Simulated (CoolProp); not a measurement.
A single-stage vapour-compression cycle with the fluid: evaporating at 300.15 K (dew point), condensing at 334.15 K (bubble point), superheat 0 K, subcooling 5 K, compressor efficiency 0.65, no pressure losses. The same conditions are run with several fluids, on thermodynamics alone (safety and materials aside).

Computed with CoolProp (reference Helmholtz-energy equation of state of each fluid (hydrogen sulfide: Lemmon 2006; R407C: Lemmon 2003; R113: Marx 1992; CF3OCH3 (HFE-143m): Akasaka 2012; acetone: Lemmon 2006; R404A: Lemmon 2003)). Blends and air are pseudo-pure fits.

### Question
Rank hydrogen sulfide, R407C, R113, CF3OCH3 (HFE-143m), acetone, R404A by cooling COP, highest first.

### Answer
acetone (5.38), R113 (5.21), CF3OCH3 (HFE-143m) (4.74), hydrogen sulfide (4.65), R404A (3.97), R407C (3.88)

| fluid | pressure ratio | discharge temperature (K) | refrigerating effect (kJ/kg) | volumetric capacity (kJ/m³) |
|---|---|---|---|---|
| hydrogen sulfide | 2.10 | 382.0 | 342 | 12200 |
| R407C | 2.62 | 357.0 | 133 | 6200 |
| R113 | 3.19 | 337.9 | 124 | 461 |
| CF3OCH3 (HFE-143m) | 2.40 | 341.7 | 131 | 3820 |
| acetone | 3.57 | 364.9 | 469 | 375 |
| R404A | 2.25 | 344.9 | 89.4 | 6190 |
